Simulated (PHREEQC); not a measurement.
PHREEQC input (ion-association model, phreeqc.dat):

```
SOLUTION 1
  temp 25
  units mmol/kgw
  pH 7 charge
  P 46.6
  K 76
END
```

Output:

```
Initial solution 1.

-----------------------------Solution composition------------------------------

	Elements           Molality       Moles

	K                 7.600e-02   7.600e-02
	P                 4.660e-02   4.660e-02

----------------------------Description of solution----------------------------

                                       pH  =   7.094      Charge balance
                                       pe  =   4.000
    Specific Conductance (µS/cm,  25°C)  = 7025
                        Density (g/cm³)  =   1.00294
                               Volume (L)  =   1.00451
                        Activity of water  =   0.998
                 Ionic strength (mol/kgw)  =   1.025e-01
                       Mass of water (kg)  =   1.000e+00
                 Total alkalinity (eq/kg)  =   2.940e-02
                       Temperature (°C)  =  25.00
                  Electrical balance (eq)  =  -5.431e-13
 Percent error, 100*(Cat-|An|)/(Cat+|An|)  =  -0.00
                               Iterations  =   6
                                  Total H  = 1.110762e+02
                                  Total O  = 5.569262e+01

----------------------------Distribution of species----------------------------

                                               Log       Log       Log    mole V
   Species          Molality    Activity  Molality  Activity     Gamma  cm³/mol

   OH-             1.650e-07   1.253e-07    -6.783    -6.902    -0.119     -3.72
   H+              9.777e-08   8.060e-08    -7.010    -7.094    -0.084      0.00
   H2O             5.551e+01   9.979e-01     1.744    -0.001     0.000     18.07
H(0)          8.984e-26
   H2              4.492e-26   4.599e-26   -25.348   -25.337     0.010     28.61
K             7.600e-02
   K+              7.453e-02   5.683e-02    -1.128    -1.245    -0.118      9.24
   KHPO4-          1.468e-03   1.155e-03    -2.833    -2.937    -0.104     38.50
O(0)          0.000e+00
   O2              0.000e+00   0.000e+00   -41.717   -41.707     0.010     30.40
P             4.660e-02
   HPO4-2          2.793e-02   1.042e-02    -1.554    -1.982    -0.428      7.80
   H2PO4-          1.720e-02   1.353e-02    -1.764    -1.869    -0.104     33.60
   KHPO4-          1.468e-03   1.155e-03    -2.833    -2.937    -0.104     38.50
   PO4-3           6.310e-07   5.831e-08    -6.200    -7.234    -1.034    -20.89
   H3PO4           1.569e-07   1.606e-07    -6.805    -6.794     0.010     47.41

------------------------------Saturation indices-------------------------------

  Phase               SI** log IAP   log K(298 K,   1 atm)

  H2(g)           -22.24    -25.34   -3.10  H2
  H2O(g)           -1.50     -0.00    1.50  H2O
  O2(g)           -38.81    -41.71   -2.89  O2

**For a gas, SI = log10(fugacity). Fugacity = pressure * phi / 1 atm.
  For ideal gases, phi = 1.
```

Precipitation was switched off in this run. Complexes and solids missing from the database can't appear. Rows of some solids may be left out of the saturation table. The pe isn't typed and stays at its default of 4, so the indices of metals, sulfur and redox gases mean little.
